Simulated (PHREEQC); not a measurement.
Part of a PHREEQC output (ion-association model, wateq4f.dat) (species under 1e-09 mol/kgw left out):

```
Initial solution 1.

-----------------------------Solution composition------------------------------

	Elements           Molality       Moles

	F                 9.620e-02   9.620e-02
	N(-3)             4.500e-02   4.500e-02
	S(6)              4.700e-02   4.700e-02
	Si                3.600e-07   3.600e-07

----------------------------Description of solution----------------------------

                                       pH  =   1.617      Charge balance
                                       pe  =   4.000
                        Activity of water  =   0.997
                 Ionic strength (mol/kgw)  =   8.999e-02
                       Mass of water (kg)  =   1.000e+00
                 Total alkalinity (eq/kg)  =  -1.452e-01
                       Temperature (°C)  =  25.00
                  Electrical balance (eq)  =   1.496e-17
 Percent error, 100*(Cat-|An|)/(Cat+|An|)  =   0.00
                               Iterations  =  18
                                  Total H  = 1.113376e+02
                                  Total O  = 5.569422e+01

----------------------------Distribution of species----------------------------

                                               Log       Log       Log    mole V
   Species          Molality    Activity  Molality  Activity     Gamma  cm³/mol

   H+              2.911e-02   2.415e-02    -1.536    -1.617    -0.081      0.00
   H2O             5.551e+01   9.966e-01     1.744    -0.001     0.000     18.07
F             9.620e-02
   HF              6.788e-02   6.930e-02    -1.168    -1.159     0.009     (0)
   H2F2            1.226e-02   1.251e-02    -1.912    -1.903     0.009     (0)
   F-              2.486e-03   1.913e-03    -2.604    -2.718    -0.114     (0)
   HF2-            6.610e-04   5.087e-04    -3.180    -3.294    -0.114     (0)
   SiF6-2          3.600e-07   1.401e-07    -6.444    -6.854    -0.410     (0)
N(-3)         4.500e-02
   NH4+            4.096e-02   3.224e-02    -1.388    -1.492    -0.104     (0)
   NH4SO4-         4.042e-03   3.192e-03    -2.393    -2.496    -0.102     (0)
S(6)          4.700e-02
   HSO4-           2.304e-02   1.805e-02    -1.638    -1.744    -0.106     (0)
   SO4-2           1.992e-02   7.686e-03    -1.701    -2.114    -0.414     (0)
   NH4SO4-         4.042e-03   3.192e-03    -2.393    -2.496    -0.102     (0)
Si            3.600e-07
   SiF6-2          3.600e-07   1.401e-07    -6.444    -6.854    -0.410     (0)

------------------------------Saturation indices-------------------------------

  Phase               SI** log IAP   log K(298 K,   1 atm)

  Chalcedony      -10.71    -14.26   -3.55  SiO2
  Cristobalite    -10.67    -14.26   -3.59  SiO2
  H2(g)           -11.23    -14.38   -3.15  H2
  H2O(g)           -1.51     -0.00    1.51  H2O
  NH3(g)          -10.89     -9.12    1.77  NH3
  O2(g)           -60.72    -63.61   -2.89  O2
  Quartz          -10.28    -14.26   -3.98  SiO2
  Silicagel       -11.24    -14.26   -3.02  SiO2
  SiO2(a)         -11.55    -14.26   -2.71  SiO2

**For a gas, SI = log10(fugacity). Fugacity = pressure * phi / 1 atm.
  For ideal gases, phi = 1.
```

Question: What share of the F does its main species hold, and what mean charge does dissolved F carry?

Answer: HF holds 71 % of the F; over all its species the charge per F is -0.03.

This is a speciation only: nothing precipitates in the calculation. wateq4f.dat counts part of the HF as a dimer, H2F2, which phreeqc.dat doesn't know; its constant is uncertain. SiF6-2 is the database's only silicon fluoride. Rows of some solids may be left out of the saturation table. The pe isn't typed and stays at its default of 4, so the indices of metals, sulfur and redox gases mean little.
